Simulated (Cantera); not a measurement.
Input: 1 mol SiC, 0.026 mol CO₂, 1.1 mol N₂, equilibrated at 1525 K and 1 atm.

These are equilibrium values from Cantera (NASA tables, ideal gas, pure condensed phases), not measurements of a reactor. Candidate condensed phases: C, Si, SiC, SiO₂, Si₂N₂O, Si₃N₄; 34 gas species. Mutual solubility and eutectic melting of coexisting phases are not modelled. Equilibrium is a limit: real reactors are often held back by kinetics, nucleation or transport.

Base state: N₂ 1.000, CO 0.000135 (mole fractions); condensed: C(graphite) + Si₂N₂O(s) + Si₃N₄(s).

### Question
What changes in the equilibrium state with this change: temperature from 1525 K to 1950 K?

### Answer
```json
[
 {"species": "N₂", "before": "1.000", "after": "0.961"},
 {"species": "CO", "before": "0.000135", "after": "0.0374"},
 {"species": "SiO", "before": "6.57e-8", "after": "0.00209"},
 {"species": "C(graphite), mol", "before": "1.03", "after": "0"},
 {"species": "Si₂N₂O(s), mol", "before": "0.0519", "after": "0.00708"},
 {"species": "Si₃N₄(s), mol", "before": "0.299", "after": "0"},
 {"species": "SiC(s), mol", "before": "0", "after": "0.983"}
]
```
